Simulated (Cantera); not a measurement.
Cantera run:

```python
import numpy as np
import cantera as ct

gas_names = """
    N NO NO2 NO3 N2 N2O O O2 O3 Si SiN SiO SiO2 Si2 Si2N Si3
""".split()
cond_names = """
    Si(cr) Si(L) SiO2(Lqz) SiO2(hqz) SiO2(L) Si2N2O(s) Si3N4(a)
""".split()


# ... load() reads the species with a 1 bar reference pressure and builds the phases ...
atoms = {
    'SiO2': {'Si': 1, 'O': 2},
    'Si': {'Si': 1},
    'N2': {'N': 2},
}
top_T = {'Si2N2O(s)': 2100, 'Si3N4(a)': 2400}  # K; cautious upper limits of use, not melting points


# ... equilibrate(T, P, feed) seeds the gas with the atoms and calls Mixture.equilibrate('TP', solver="vcs", rtol=1e-11, max_steps=5000) ...
results = []
P = 1333.22  # Pa
for T in [1498, 1598, 1698, 1798, 1898, 1998, 2098, 2198, 2298, 2398]:
    for m in [0.048, 0.081, 0.14, 0.23, 0.38, 0.64, 1.1, 1.8, 3.1, 5.1, 8.6]:
        feed = {'SiO2': 1, 'Si': 0.0045, 'N2': m}  # mol
        mix = equilibrate(T, P, feed)
        results.append((T, P, feed, dict(zip(mix.species_names, mix.species_moles))))

for T, P, feed, n in results:
    print(f"{T:7g} {feed['N2']:10.4g}  " + (" + ".join(c for c in cond_names if n.get(c, 0) > 1e-12) or "gas only"))
```

Result:

```
   1498      0.048  SiO2(hqz) + Si2N2O(s)
   1498      0.081  SiO2(hqz) + Si2N2O(s)
   1498       0.14  SiO2(hqz) + Si2N2O(s)
   1498       0.23  SiO2(hqz) + Si2N2O(s)
   1498       0.38  SiO2(hqz) + Si2N2O(s)
   1498       0.64  SiO2(hqz) + Si2N2O(s)
   1498        1.1  SiO2(hqz) + Si2N2O(s)
   1498        1.8  SiO2(hqz) + Si2N2O(s)
   1498        3.1  SiO2(hqz) + Si2N2O(s)
   1498        5.1  SiO2(hqz) + Si2N2O(s)
   1498        8.6  SiO2(hqz) + Si2N2O(s)
   1598      0.048  SiO2(hqz) + Si2N2O(s)
   1598      0.081  SiO2(hqz) + Si2N2O(s)
   1598       0.14  SiO2(hqz) + Si2N2O(s)
   1598       0.23  SiO2(hqz) + Si2N2O(s)
   1598       0.38  SiO2(hqz) + Si2N2O(s)
   1598       0.64  SiO2(hqz) + Si2N2O(s)
   1598        1.1  SiO2(hqz)
   1598        1.8  SiO2(hqz)
   1598        3.1  SiO2(hqz)
   1598        5.1  SiO2(hqz)
   1598        8.6  SiO2(hqz)
   1698      0.048  SiO2(L) + Si2N2O(s)
   1698      0.081  SiO2(L) + Si2N2O(s)
   1698       0.14  SiO2(L)
   1698       0.23  SiO2(L)
   1698       0.38  SiO2(L)
   1698       0.64  SiO2(L)
   1698        1.1  SiO2(L)
   1698        1.8  SiO2(L)
   1698        3.1  SiO2(L)
   1698        5.1  SiO2(L)
   1698        8.6  SiO2(L)
   1798      0.048  SiO2(L)
   1798      0.081  SiO2(L)
   1798       0.14  SiO2(L)
   1798       0.23  SiO2(L)
   1798       0.38  SiO2(L)
   1798       0.64  SiO2(L)
   1798        1.1  SiO2(L)
   1798        1.8  SiO2(L)
   1798        3.1  SiO2(L)
   1798        5.1  SiO2(L)
   1798        8.6  SiO2(L)
   1898      0.048  SiO2(L)
   1898      0.081  SiO2(L)
   1898       0.14  SiO2(L)
   1898       0.23  SiO2(L)
   1898       0.38  SiO2(L)
   1898       0.64  SiO2(L)
   1898        1.1  SiO2(L)
   1898        1.8  SiO2(L)
   1898        3.1  SiO2(L)
   1898        5.1  SiO2(L)
   1898        8.6  SiO2(L)
   1998      0.048  SiO2(L)
   1998      0.081  SiO2(L)
   1998       0.14  SiO2(L)
   1998       0.23  SiO2(L)
   1998       0.38  SiO2(L)
   1998       0.64  SiO2(L)
   1998        1.1  SiO2(L)
   1998        1.8  SiO2(L)
   1998        3.1  SiO2(L)
   1998        5.1  SiO2(L)
   1998        8.6  SiO2(L)
   2098      0.048  SiO2(L)
   2098      0.081  SiO2(L)
   2098       0.14  SiO2(L)
   2098       0.23  SiO2(L)
   2098       0.38  SiO2(L)
   2098       0.64  SiO2(L)
   2098        1.1  SiO2(L)
   2098        1.8  SiO2(L)
   2098        3.1  SiO2(L)
   2098        5.1  SiO2(L)
   2098        8.6  SiO2(L)
   2198      0.048  SiO2(L)
   2198      0.081  SiO2(L)
   2198       0.14  SiO2(L)
   2198       0.23  SiO2(L)
   2198       0.38  SiO2(L)
   2198       0.64  SiO2(L)
   2198        1.1  SiO2(L)
   2198        1.8  SiO2(L)
   2198        3.1  SiO2(L)
   2198        5.1  SiO2(L)
   2198        8.6  SiO2(L)
   2298      0.048  SiO2(L)
   2298      0.081  SiO2(L)
   2298       0.14  SiO2(L)
   2298       0.23  SiO2(L)
   2298       0.38  SiO2(L)
   2298       0.64  SiO2(L)
   2298        1.1  SiO2(L)
   2298        1.8  SiO2(L)
   2298        3.1  SiO2(L)
   2298        5.1  SiO2(L)
   2298        8.6  SiO2(L)
   2398      0.048  SiO2(L)
   2398      0.081  SiO2(L)
   2398       0.14  SiO2(L)
   2398       0.23  SiO2(L)
   2398       0.38  SiO2(L)
   2398       0.64  SiO2(L)
   2398        1.1  SiO2(L)
   2398        1.8  SiO2(L)
   2398        3.1  SiO2(L)
   2398        5.1  SiO2(L)
   2398        8.6  gas only
```

These are equilibrium values from Cantera (NASA tables, ideal gas, pure condensed phases), not measurements of a reactor. N2 is the only nitrogen source here; it is nearly inert below about 1500 K, so the nitride shown seldom forms there in practice. Mutual solubility and eutectic melting of coexisting phases are not modelled. The tables hold silica as quartz up to 1696 K and as liquid above; real silica turns to tridymite and cristobalite and melts near 1996 K.
